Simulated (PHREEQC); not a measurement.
PHREEQC input (ion-association model, wateq4f.dat):

```
SOLUTION_MASTER_SPECIES
  An  An-  0  An  62.0  # stands for a non-complexing anion
SOLUTION_SPECIES
  An- = An-
    -log_k 0
    -gamma 3.0 0
PHASES
  Fix_H+
    H+ = H+
    -log_k 0
SOLUTION 1
  temp 25
  units mmol/kgw
  pH 7 charge
  Cl 0.00028
  Cd 0.00014
  Na 5
  An 5
END
SELECTED_OUTPUT 1
  -reset false
  -pH true
  -pe true
  -ionic_strength true
  -water true
  -totals Cd Cl Na
  -molalities Hfo_wOH Hfo_wOH2+ Hfo_wO- Hfo_sOH Hfo_sOH2+ Hfo_sO- Hfo_sOCd+ Hfo_wOCd+
  -saturation_indices Cd(OH)2 CdOHCl Halite
USER_PUNCH 1
  -headings sigma psi
  10 PUNCH EDL("sigma", "Hfo"), EDL("psi", "Hfo")
PRINT
  -reset false
USE solution 1
SURFACE 1
  Hfo_wOH 2.24719e-05 600 0.01
  Hfo_sOH 5.61798e-07
EQUILIBRIUM_PHASES 1
  Fix_H+ -4 HAn 10
    -force_equality true
  O2(g) -0.68 10
END
# ... the last block is repeated for the other 12 points of pH, with NaOH or the acid as the point needs
```

Selected output (columns that matter, 13 of 13 rows; pH added in front):

```
pH	mu	Cd	Na	m_Hfo_wOH	m_Hfo_wOH2+	m_Hfo_wO-	m_Hfo_sOH	m_Hfo_sOH2+	m_Hfo_sO-	si_Cd(OH)2	si_CdOHCl	si_Halite	sigma	psi
4	0.0051133	1.4e-07	0.005	1.0936e-05	1.1294e-05	2.4259e-07	2.7339e-07	2.8234e-07	6.0647e-09	-12.637	-13.093	-10.502	0.18217	0.1938
4.67	0.0050269	1.3999e-07	0.005	1.4231e-05	7.6328e-06	6.0786e-07	3.5578e-07	1.9082e-07	1.5196e-08	-11.296	-12.422	-10.502	0.1158	0.17099
5.33	0.0050076	1.399e-07	0.005	1.6063e-05	5.2917e-06	1.117e-06	4.0151e-07	1.3227e-07	2.7921e-08	-9.9761	-11.762	-10.502	0.068818	0.14447
6	0.0050026	1.3846e-07	0.005	1.6879e-05	3.9331e-06	1.6595e-06	4.2084e-07	9.8061e-08	4.1376e-08	-8.6406	-11.097	-10.502	0.0375	0.11373
6.67	0.0050012	1.1746e-07	0.005	1.7159e-05	3.2127e-06	2.0995e-06	4.1207e-07	7.7153e-08	5.0419e-08	-7.3721	-10.498	-10.502	0.018695	0.07972
7.33	0.0050004	3.5102e-08	0.005	1.7237e-05	2.8103e-06	2.4221e-06	3.5211e-07	5.7406e-08	4.9477e-08	-6.5771	-10.363	-10.502	0.008057	0.044232
8	0.0050013	2.4737e-09	0.0050013	1.7247e-05	2.577e-06	2.6444e-06	3.2794e-07	4.9e-08	5.0281e-08	-6.3914	-10.847	-10.502	0.0011075	0.0068387
8.67	0.0050055	1.2786e-10	0.0050057	1.7232e-05	2.3882e-06	2.8484e-06	3.259e-07	4.5168e-08	5.3871e-08	-6.3487	-11.475	-10.501	-0.005291	-0.030864
9.33	0.0050238	7.6552e-12	0.0050243	1.7174e-05	2.1439e-06	3.1515e-06	3.247e-07	4.0535e-08	5.9586e-08	-6.3014	-12.088	-10.5	-0.014259	-0.067222
10	0.0051094	7.3293e-13	0.0051103	1.6967e-05	1.7651e-06	3.7365e-06	3.208e-07	3.3372e-08	7.0646e-08	-6.2169	-12.673	-10.493	-0.030053	-0.10217
10.67	0.0055094	2.7292e-13	0.0055112	1.6302e-05	1.2342e-06	4.9327e-06	3.0822e-07	2.3335e-08	9.3263e-08	-6.0615	-13.189	-10.463	-0.058354	-0.13364
11.33	0.0073488	3.8218e-13	0.0073522	1.4351e-05	6.3018e-07	7.4873e-06	2.7134e-07	1.1915e-08	1.4156e-07	-5.7697	-13.562	-10.347	-0.11011	-0.15869
12	0.016414	1.7251e-12	0.016421	9.0657e-06	1.4198e-07	1.3261e-05	1.7141e-07	2.6844e-09	2.5073e-07	-5.1227	-13.602	-10.031	-0.21272	-0.17184
```

Complexes and solids missing from the database can't appear.
